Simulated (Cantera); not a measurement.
A freely propagating, adiabatic, planar premixed flame of 9.15 % C₂H₄, 21.1 % O₂, 69.7 % N₂, equivalence ratio 1.3, unburnt at 623 K and 1.18 atm; mixture-averaged transport, grid criteria slope 0.08 and curve 0.16, no radiation.

Detailed kinetics in Cantera: GRI-Mech 3.0 (53 species, 325 reactions). GRI-Mech 3.0 was tuned for natural gas; its chemistry of ethylene as a main component is partial and can be far from experiment. Burning velocities carry a grid error of a few per cent, more on coarse grids.

x: mole fraction of selected species; z is measured from the peak of heat release.

| z (mm) | T (K) | u (m/s) | x C₂H₄ | x O₂ | x C₂H | x H₂O₂ | x CH₂CO | x CH₃ |
|---|---|---|---|---|---|---|---|---|
| -0.508 | 623 | 3.29 | 0.0915 | 0.211 | <1e-8 | <1e-8 | <1e-8 | <1e-8 |
| -0.338 | 623 | 3.30 | 0.0914 | 0.211 | <1e-8 | 9.04e-8 | 2.00e-8 | (withheld) |
| -0.254 | 624 | 3.31 | 0.0912 | 0.211 | <1e-8 | 8.32e-7 | 3.07e-7 | (withheld) |
| -0.169 | 633 | 3.37 | 0.0905 | 0.209 | <1e-8 | 7.18e-6 | 5.04e-6 | (withheld) |
| -0.0846 | 862 | 4.69 | 0.0797 | 0.187 | <1e-8 | 9.61e-5 | 0.000535 | (withheld) |
| -0.0423 | 1298 | 7.25 | 0.0531 | 0.144 | 2.62e-7 | 0.000115 | 0.00333 | (withheld) |
| 0 | 1757 | 10.1 | 0.0195 | 0.0913 | 1.10e-5 | 8.61e-6 | 0.00475 | (withheld) |
| 0.0423 | 2073 | 12.1 | 0.00314 | 0.0519 | 3.83e-5 | 1.30e-6 | 0.00205 | (withheld) |
| 0.0846 | 2224 | 13.0 | 0.000228 | 0.0295 | 2.24e-5 | 3.50e-7 | 0.000435 | (withheld) |
| 0.169 | 2291 | 13.4 | 3.24e-7 | 0.0139 | 4.97e-7 | 1.40e-7 | 6.74e-6 | (withheld) |
| 0.338 | 2324 | 13.5 | <1e-8 | 0.00908 | <1e-8 | 1.18e-7 | <1e-8 | <1e-8 |
| 0.677 | 2362 | 13.7 | <1e-8 | 0.00767 | <1e-8 | 1.05e-7 | <1e-8 | <1e-8 |
| 1.35 | 2415 | 13.9 | <1e-8 | 0.00645 | <1e-8 | 9.32e-8 | <1e-8 | <1e-8 |

Task: Complete the blanks.

Result: 
- -0.338, x CH₃: 6.43e-8
- -0.254, x CH₃: 4.76e-7
- -0.169, x CH₃: 3.51e-6
- -0.0846, x CH₃: 0.000290
- -0.0423, x CH₃: 0.00129
- 0, x CH₃: 0.00206
- 0.0423, x CH₃: 0.00136
- 0.0846, x CH₃: 0.000434
- 0.169, x CH₃: 1.04e-5
